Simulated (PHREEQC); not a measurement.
Make-up at 25 °C: 0.0021 mol PbCl2, 0.0022 mol KNO3 and 0.00041 mol Cu(NO3)2 per kg of water. Closed to the air; pH follows from the charge balance.

Computed with PHREEQC (ion-association model, wateq4f.dat).

```json
[
 {"quantity": "pH", "before": "5.25", "after": "5.25"},
 {"quantity": "ionic strength (mol/kgw)", "before": "0.00921", "after": "0.00933"},
 {"quantity": "Cl- (mol/kgw)", "before": "0.00400", "after": "0.00406"},
 {"quantity": "Pb+2 (mol/kgw)", "before": "0.00184", "after": "0.00190"},
 {"quantity": "PbCl+ (mol/kgw)", "before": "0.000197", "after": "0.000140"},
 {"quantity": "PbNO3+ (mol/kgw)", "before": "5.41e-5", "after": "5.61e-5"},
 {"quantity": "SI of Pb(OH)2 (Pb(OH)2)", "before": "-0.57", "after": "-1.09"},
 {"quantity": "SI of Cotunnite (PbCl2)", "before": "-3.02", "after": "-2.77"}
]
```

**Question.** What was changed between the two runs?
(A) diluted 5-fold with water
(B) Cu(NO3)2 replaced by Pb(NO3)2 at the same molality
(C) temperature from 25 to 10 °C
(D) 0.0033 mol/kgw H2SO4 added

**Answer.** C, temperature from 25 to 10 °C

No solid was allowed to form. Constants without temperature data keep their 25 °C values here.
